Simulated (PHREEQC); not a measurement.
PHREEQC input (ion-association model, wateq4f.dat):

```
SOLUTION 1
  temp 85
  units mol/kgw
  pH 7 charge
  N(5) 0.00691
  Ag 0.00253
  Na 0.00038
  Zn 0.002
END
```

Output (species under 1e-12 mol/kgw left out):

```
Initial solution 1.

-----------------------------Solution composition------------------------------

	Elements           Molality       Moles

	Ag                2.530e-03   2.530e-03
	N(5)              6.910e-03   6.910e-03
	Na                3.800e-04   3.800e-04
	Zn                2.000e-03   2.000e-03

----------------------------Description of solution----------------------------

                                       pH  =   5.095      Charge balance
                                       pe  =   4.000
                        Activity of water  =   1.000
                 Ionic strength (mol/kgw)  =   8.894e-03
                       Mass of water (kg)  =   1.000e+00
                 Total alkalinity (eq/kg)  =   3.758e-16
                       Temperature (°C)  =  85.00
                  Electrical balance (eq)  =   8.482e-15
 Percent error, 100*(Cat-|An|)/(Cat+|An|)  =   0.00
                               Iterations  =   7
                                  Total H  = 1.110125e+02
                                  Total O  = 5.552696e+01

----------------------------Distribution of species----------------------------

                                               Log       Log       Log    mole V
   Species          Molality    Activity  Molality  Activity     Gamma  cm³/mol

   H+              8.854e-06   8.031e-06    -5.053    -5.095    -0.042      0.00
   OH-             4.218e-08   3.768e-08    -7.375    -7.424    -0.049     (0)
   H2O             5.551e+01   9.998e-01     1.744    -0.000     0.000     18.60
Ag            2.530e-03
   Ag+             2.523e-03   2.257e-03    -2.598    -2.646    -0.048     (0)
   AgNO3           7.113e-06   7.127e-06    -5.148    -5.147     0.001     (0)
   AgOH            2.804e-10   2.810e-10    -9.552    -9.551     0.001     (0)
N(5)          6.910e-03
   NO3-            6.903e-03   6.156e-03    -2.161    -2.211    -0.050     (0)
   AgNO3           7.113e-06   7.127e-06    -5.148    -5.147     0.001     (0)
Na            3.800e-04
   Na+             3.800e-04   3.405e-04    -3.420    -3.468    -0.048     (0)
Zn            2.000e-03
   Zn+2            1.991e-03   1.307e-03    -2.701    -2.884    -0.183     (0)
   ZnOH+           8.811e-06   7.884e-06    -5.055    -5.103    -0.048     (0)
   Zn(OH)2         2.544e-10   2.549e-10    -9.594    -9.594     0.001     (0)

------------------------------Saturation indices-------------------------------

  Phase               SI** log IAP   log K(358 K,   1 atm)

  Ag2O             -6.40      4.90   11.30  Ag2O
  AgMetal           3.77     -6.65  -10.41  Ag
  H2(g)           -18.19    -21.56   -3.37  H2
  H2O(g)           -0.22     -0.00    0.22  H2O
  O2(g)           -30.04    -33.15   -3.11  O2
  Zincite(c)       -1.15      7.31    8.46  ZnO
  Zn(NO3)2:6H2O   -11.42     -7.31    4.12  Zn(NO3)2:6H2O
  Zn(OH)2-a        -5.14      7.31   12.45  Zn(OH)2
  Zn(OH)2-b        -4.44      7.31   11.75  Zn(OH)2
  Zn(OH)2-c        -4.89      7.31   12.20  Zn(OH)2
  Zn(OH)2-e        -4.19      7.31   11.50  Zn(OH)2
  Zn(OH)2-g        -4.40      7.31   11.71  Zn(OH)2
  ZnMetal         -32.12    -10.88   21.24  Zn
  ZnO(a)           -4.00      7.31   11.31  ZnO

**For a gas, SI = log10(fugacity). Fugacity = pressure * phi / 1 atm.
  For ideal gases, phi = 1.
```

Precipitation was switched off in this run. At this temperature some constants are extrapolated from 25 °C, and those without enthalpy data are left unchanged. Rows of some solids may be left out of the saturation table. The pe isn't typed and stays at its default of 4, so the indices of metals, sulfur and redox gases mean little. Solids whose constants lack an enthalpy keep their 25 °C log K in the table.
